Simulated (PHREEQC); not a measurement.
Predominance of Cd at 25 °C: total Cd 0.004 mol/kgw, in an inert sodium salt; pH is set by adding NaOH or an inert acid, and the ionic strength runs from 0.12 to 0.65 mol/kgw over the map. No CO2 enters from the air. The second axis is log10 of total C(4) in mol/kgw; Cd is present as Cd, under 0.21 atm of O2. The run lets Cd(OH)2, Otavite precipitate or redissolve, and no other solid.  Each point names the form that holds most of the Cd.

Equilibrium calculation in PHREEQC: ion-association model, wateq4f.dat.

```
log total C(4) | pH from 4 to 13 in steps of 0.56
    -1 | B C C C C C C C C C C C C C A A A
  -1.5 | B B C C C C C C C C C C C C A A A
    -2 | B B C C C C C C C C C C C C A A A
  -2.5 | B B B C C C C C C C C C C A A A A
    -3 | B B B B B B B B A A A A A A A A A
  -3.5 | B B B B B B B B A A A A A A A A A
    -4 | B B B B B B B B A A A A A A A A A
  -4.5 | B B B B B B B B A A A A A A A A A
    -5 | B B B B B B B B A A A A A A A A A
  -5.5 | B B B B B B B B A A A A A A A A A
    -6 | B B B B B B B B A A A A A A A A A
  -6.5 | B B B B B B B B A A A A A A A A A
    -7 | B B B B B B B B A A A A A A A A A
```

Key: A = Cd(OH)2 (solid), B = Cd+2, C = Otavite (solid).

Phases and species missing from the database can't appear, and slow reactions may keep a real system off this map.
